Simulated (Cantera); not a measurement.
Input (Python, Cantera) and output of one run.

```python
import numpy as np
import cantera as ct

gas_names = """
    C CF CF2 CF3 CF4 CH CHF3 CH2 CH2F2 CH3 CH3F CH4 C2 C2F2 C2F4 C2H C2HF C2H2,acetylene C2H2,vinylidene
    C2H3,vinyl C2H4 C2H5 C2H6 C3 C3H3,propargyl C3H4,allene C3H4,propyne C3H4,cyclo- C3H5,allyl
    C3H6,propylene C3H6,cyclo- C3H7,n-propyl C3H7,i-propyl C3H8 C4 C4H2 C4H4,1,3-cyclo- C4H6,butadiene
    C4H6,2-butyne C4H6,cyclo- C4H8,1-butene C4H8,cis2-buten C4H8,tr2-butene C4H8,isobutene C4H8,cyclo-
    C4H9,n-butyl C4H9,i-butyl C4H9,s-butyl C4H9,t-butyl C4H10,isobutane C4H10,n-butane C5 C5H6,1,3cyclo-
    C5H8,cyclo- C5H10,1-pentene C5H10,cyclo- C5H11,pentyl C5H11,t-pentyl C5H12,n-pentane C5H12,i-pentane
    CH3C(CH3)2CH3 C6H2 C6H5,phenyl C6H6 C6H10,cyclo- C6H12,1-hexene C6H12,cyclo- C6H13,n-hexyl
    C7H7,benzyl C7H8 C7H14,1-heptene C7H15,n-heptyl C7H16,n-heptane C8H8,styrene C8H10,ethylbenz
    C8H16,1-octene C8H17,n-octyl C8H18,isooctane C8H18,n-octane C9H19,n-nonyl C10H8,naphthale
    C10H21,n-decyl C12H9,o-bipheny C12H10,bipheny F F2 H HF H2 H2F2 H3F3 H4F4 H5F5 H6F6 H7F7 Si SiC SiC2
    SiC4H12 SiF SiF2 SiF3 SiF4 SiH SiHF3 SiH2 SiH2F2 SiH3 SiH3F SiH4 Si2 Si2C Si3
""".split()
cond_names = """
    C(gr) C6H6(L) C7H8(L) C8H18(L),n-octa Si(cr) Si(L) SiC(b)
""".split()


def load(file, names, dense=False):
    # The tables refer to 1 bar. Condensed volumes are neglected.
    table = {s.name: s for s in ct.Species.list_from_file(file)}
    out = []
    for n in names:
        d = dict(table[n].input_data)
        d["thermo"] = dict(d["thermo"], **{"reference-pressure": 1e5})
        if dense:
            d["equation-of-state"] = {"model": "constant-volume", "density": "1e6 g/cm^3"}
        out.append(ct.Species.from_dict(d))
    return out


gas = ct.Solution(thermo="ideal-gas", species=load("nasa_gas.yaml", gas_names))
cond = {s.name: ct.Solution(thermo="fixed-stoichiometry", species=[s], name=s.name)
        for s in load("nasa_condensed.yaml", cond_names, dense=True)}
atoms = {
    'c-C4F8': {'C': 4, 'F': 8},
    'Si': {'Si': 1},
    'H2': {'H': 2},
}
top_T = {'C(gr)': 4500, 'SiC(b)': 3050}  # K; cautious upper limits of use, not melting points


def equilibrate(T, P, feed):
    n = {}
    for name, mol in feed.items():
        for a, k in atoms[name].items():
            n[a] = n.get(a, 0.0) + k * mol
    gas.TPX = T, P, n
    mass = sum(n.values()) * gas.mean_molecular_weight
    gas.equilibrate("TP")
    valid = [c for c in cond.values() if c.min_temp <= T <= top_T.get(c.name, c.max_temp)]
    mix = ct.Mixture([(gas, mass / gas.mean_molecular_weight)] + [(c, 0.0) for c in valid])
    mix.T, mix.P = T, P
    mix.equilibrate("TP", solver="vcs", rtol=1e-11, max_steps=5000)
    return mix


results = []
feed = {'c-C4F8': 1, 'Si': 0.018, 'H2': 13}  # mol
T = 1398  # K
P = 13332.2  # Pa
mix = equilibrate(T, P, feed)
results.append((T, P, feed, dict(zip(mix.species_names, mix.species_moles))))
print(gas.report(threshold=0.0001))
for i in range(1, mix.n_phases):
    print(f"{mix.phase(i).name:16s} {mix.phase_moles(i):12.5e} mol")
```

Result:

```
       temperature   1398 K
          pressure   13332 Pa
           density   0.012074 kg/m^3
  mean mol. weight   10.527 kg/kmol
   phase of matter   gas

                          1 kg             1 kmol
                     ---------------   ---------------
          enthalpy       -9.1073e+06        -9.587e+07  J
   internal energy       -1.0212e+07       -1.0749e+08  J
           entropy             20859        2.1958e+05  J/K
    Gibbs function       -3.8269e+07       -4.0284e+08  J
 heat capacity c_p            3039.4             31994  J/K
 heat capacity c_v            2249.5             23680  J/K

                      mass frac. Y      mole frac. X     chem. pot. / RT
                     ---------------   ---------------   ---------------
               CH4        0.00025105        0.00016473           -44.154
                HF           0.88741           0.46692           -49.805
                H2           0.10186           0.53184           -21.046
              SiF4          0.010476         0.0010595           -189.97
     [ +109 minor]        1.1059e-05        1.1945e-05

C(gr)             3.99716e+00 mol
Si(cr)            0.00000e+00 mol
SiC(b)            0.00000e+00 mol
```

Equilibrium computed with Cantera from the NASA thermochemical tables; the gas is ideal and each condensed phase is pure. The feed counts by its element totals alone.
